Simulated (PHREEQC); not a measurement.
Part of a PHREEQC output (ion-association model, phreeqc.dat) (species under 1e-09 mol/kgw left out):

```
Initial solution 1.

-----------------------------Solution composition------------------------------

	Elements           Molality       Moles

	Ca                2.100e-02   2.100e-02
	Cl                4.200e-02   4.200e-02
	Na                9.200e-03   9.200e-03
	S(6)              1.246e-01   1.246e-01
	Zn                1.200e-01   1.200e-01

----------------------------Description of solution----------------------------

                                       pH  =   5.442      Charge balance
                                       pe  =   4.000
    Specific Conductance (µS/cm,  25°C)  = 11707
                        Density (g/cm³)  =   1.01877
                               Volume (L)  =   1.00352
                        Activity of water  =   0.996
                 Ionic strength (mol/kgw)  =   2.993e-01
                       Mass of water (kg)  =   1.000e+00
                 Total alkalinity (eq/kg)  =  -4.369e-14
                       Temperature (°C)  =  25.00
                  Electrical balance (eq)  =   2.476e-10
 Percent error, 100*(Cat-|An|)/(Cat+|An|)  =   0.00
                               Iterations  =   7
                                  Total H  = 1.110125e+02
                                  Total O  = 5.600463e+01

----------------------------Distribution of species----------------------------

                                               Log       Log       Log    mole V
   Species          Molality    Activity  Molality  Activity     Gamma  cm³/mol

   H+              4.622e-06   3.616e-06    -5.335    -5.442    -0.107      0.00
   OH-             4.136e-09   2.788e-09    -8.383    -8.555    -0.171     -3.30
   H2O             5.551e+01   9.960e-01     1.744    -0.002     0.000     18.07
Ca            2.100e-02
   Ca+2            1.346e-02   3.895e-03    -1.871    -2.409    -0.538    -17.06
   CaSO4           7.540e-03   8.078e-03    -2.123    -2.093     0.030      7.50
   CaHSO4+         2.618e-07   1.920e-07    -6.582    -6.717    -0.135     (0)
Cl            4.200e-02
   Cl-             4.019e-02   2.756e-02    -1.396    -1.560    -0.164     18.55
   ZnCl+           1.741e-03   1.198e-03    -2.759    -2.921    -0.162    -14.69
   ZnCl2           3.228e-05   3.458e-05    -4.491    -4.461     0.030    102.03
   ZnOHCl          3.790e-06   4.060e-06    -5.421    -5.391     0.030     (0)
   ZnCl3-          1.554e-06   1.069e-06    -5.809    -5.971    -0.162     15.15
   ZnCl4-2         5.719e-08   1.477e-08    -7.243    -7.831    -0.588    148.08
Na            9.200e-03
   Na+             8.686e-03   6.344e-03    -2.061    -2.198    -0.136     -0.81
   NaSO4-          5.138e-04   3.708e-04    -3.289    -3.431    -0.142     18.52
S(6)          1.246e-01
   SO4-2           4.641e-02   1.166e-02    -1.333    -1.933    -0.600     16.46
   ZnSO4           4.122e-02   4.416e-02    -1.385    -1.355     0.030     21.71
   Zn(SO4)2-2      1.446e-02   4.186e-03    -1.840    -2.378    -0.538     -8.97
   CaSO4           7.540e-03   8.078e-03    -2.123    -2.093     0.030      7.50
   NaSO4-          5.138e-04   3.708e-04    -3.289    -3.431    -0.142     18.52
   HSO4-           5.589e-06   4.100e-06    -5.253    -5.387    -0.135     40.74
   CaHSO4+         2.618e-07   1.920e-07    -6.582    -6.717    -0.135     (0)
Zn            1.200e-01
   Zn+2            6.254e-02   1.615e-02    -1.204    -1.792    -0.588    -24.36
   ZnSO4           4.122e-02   4.416e-02    -1.385    -1.355     0.030     21.71
   Zn(SO4)2-2      1.446e-02   4.186e-03    -1.840    -2.378    -0.538     -8.97
   ZnCl+           1.741e-03   1.198e-03    -2.759    -2.921    -0.162    -14.69
   ZnCl2           3.228e-05   3.458e-05    -4.491    -4.461     0.030    102.03
   ZnOH+           6.650e-06   4.878e-06    -5.177    -5.312    -0.135     (0)
   ZnOHCl          3.790e-06   4.060e-06    -5.421    -5.391     0.030     (0)
   ZnCl3-          1.554e-06   1.069e-06    -5.809    -5.971    -0.162     15.15
   ZnCl4-2         5.719e-08   1.477e-08    -7.243    -7.831    -0.588    148.08
   Zn(OH)2         1.440e-08   1.543e-08    -7.842    -7.812     0.030     (0)

------------------------------Saturation indices-------------------------------

  Phase               SI** log IAP   log K(298 K,   1 atm)

  Gypsum            0.23     -4.35   -4.58  CaSO4:2H2O
  H2(g)           -18.93    -22.03   -3.10  H2
  H2O(g)           -1.50     -0.00    1.50  H2O
  Halite           -5.33     -3.76    1.57  NaCl
  O2(g)           -45.42    -48.32   -2.89  O2
  Zn(OH)2(e)       -2.41      9.09   11.50  Zn(OH)2

**For a gas, SI = log10(fugacity). Fugacity = pressure * phi / 1 atm.
  For ideal gases, phi = 1.
```

**Question.** What share of the S does its main species hold, and what mean charge does dissolved S carry?

**Answer.** SO4-2 holds 37 % of the S; over all its species the charge per S is -0.98.

Precipitation was switched off in this run. Examples of supersaturated solids here: Gypsum. Others may be too. Complexes and solids missing from the database can't appear. Rows of some solids may be left out of the saturation table. The pe isn't typed and stays at its default of 4, so the indices of metals, sulfur and redox gases mean little. The printed conductance leaves out ions that have no diffusion coefficient in the database.
